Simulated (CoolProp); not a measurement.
A single-stage vapour-compression cycle with the fluid: evaporating at 295.15 K (dew point), condensing at 348.15 K (bubble point), superheat 5 K, subcooling 0 K, compressor efficiency 0.75, no pressure losses. The same conditions are run with several fluids, on thermodynamics alone (safety and materials aside).

The numbers come from the reference Helmholtz-energy equation of state of each fluid (cyclohexane: Zhou 2014; dimethyl ether: Wu 2011; R1224YDZ: Akasaka 2023; CF3OCH3 (HFE-143m): Akasaka 2012; R123: Younglove 1994; R236FA: Pan 2012) in CoolProp.

```json
[
 {"fluid": "cyclohexane", "cooling COP": "3.51", "pressure ratio": "7.49", "discharge temperature (K)": "361.0", "refrigerating effect (kJ/kg)": "296", "volumetric capacity (kJ/m³)": "114"},
 {"fluid": "dimethyl ether", "cooling COP": "3.13", "pressure ratio": "3.72", "discharge temperature (K)": "373.0", "refrigerating effect (kJ/kg)": "275", "volumetric capacity (kJ/m³)": "3060"},
 {"fluid": "R1224YDZ", "cooling COP": "3.11", "pressure ratio": "4.91", "discharge temperature (K)": "352.2", "refrigerating effect (kJ/kg)": "106", "volumetric capacity (kJ/m³)": "883"},
 {"fluid": "CF3OCH3 (HFE-143m)", "cooling COP": "2.70", "pressure ratio": "3.80", "discharge temperature (K)": "359.9", "refrigerating effect (kJ/kg)": "101", "volumetric capacity (kJ/m³)": "2470"},
 {"fluid": "R123", "cooling COP": "3.32", "pressure ratio": "5.27", "discharge temperature (K)": "358.5", "refrigerating effect (kJ/kg)": "120", "volumetric capacity (kJ/m³)": "623"},
 {"fluid": "R236FA", "cooling COP": "2.79", "pressure ratio": "4.51", "discharge temperature (K)": "349.2", "refrigerating effect (kJ/kg)": "82.2", "volumetric capacity (kJ/m³)": "1340"}
]
```
